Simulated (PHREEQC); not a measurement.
PHREEQC input (ion-association model, phreeqc.dat):

```
SOLUTION 1
  temp 25
  units mmol/kgw
  pH 7 charge
  F 7
  Na 7
END
```

Output (species under 1e-08 mol/kgw left out):

```
Initial solution 1.

-----------------------------Solution composition------------------------------

	Elements           Molality       Moles

	F                 7.000e-03   7.000e-03
	Na                7.000e-03   7.000e-03

----------------------------Description of solution----------------------------

                                       pH  =   7.496      Charge balance
                                       pe  =   4.000
    Specific Conductance (µS/cm,  25°C)  = 688
                        Density (g/cm³)  =   0.99735
                               Volume (L)  =   1.00295
                        Activity of water  =   1.000
                 Ionic strength (mol/kgw)  =   6.977e-03
                       Mass of water (kg)  =   1.000e+00
                 Total alkalinity (eq/kg)  =  -2.062e-12
                       Temperature (°C)  =  25.00
                  Electrical balance (eq)  =  -6.438e-11
 Percent error, 100*(Cat-|An|)/(Cat+|An|)  =  -0.00
                               Iterations  =   3
                                  Total H  = 1.110124e+02
                                  Total O  = 5.550622e+01

----------------------------Distribution of species----------------------------

                                               Log       Log       Log    mole V
   Species          Molality    Activity  Molality  Activity     Gamma  cm³/mol

   OH-             3.471e-07   3.174e-07    -6.460    -6.498    -0.039     -4.05
   H+              3.449e-08   3.188e-08    -7.462    -7.496    -0.034      0.00
   H2O             5.551e+01   9.998e-01     1.744    -0.000     0.000     18.07
F             7.000e-03
   F-              6.976e-03   6.379e-03    -2.156    -2.195    -0.039     -1.27
   NaF             2.344e-05   2.348e-05    -4.630    -4.629     0.001      7.26
   HF              3.045e-07   3.050e-07    -6.516    -6.516     0.001     12.50
Na            7.000e-03
   Na+             6.977e-03   6.396e-03    -2.156    -2.194    -0.038     -1.40
   NaF             2.344e-05   2.348e-05    -4.630    -4.629     0.001      7.26

------------------------------Saturation indices-------------------------------

  Phase               SI** log IAP   log K(298 K,   1 atm)

  H2(g)           -23.04    -26.14   -3.10  H2
  H2O(g)           -1.50     -0.00    1.50  H2O
  O2(g)           -37.20    -40.09   -2.89  O2

**For a gas, SI = log10(fugacity). Fugacity = pressure * phi / 1 atm.
  For ideal gases, phi = 1.
```

This is a speciation only: nothing precipitates in the calculation. Rows of some solids may be left out of the saturation table. The pe isn't typed and stays at its default of 4, so the indices of metals, sulfur and redox gases mean little.
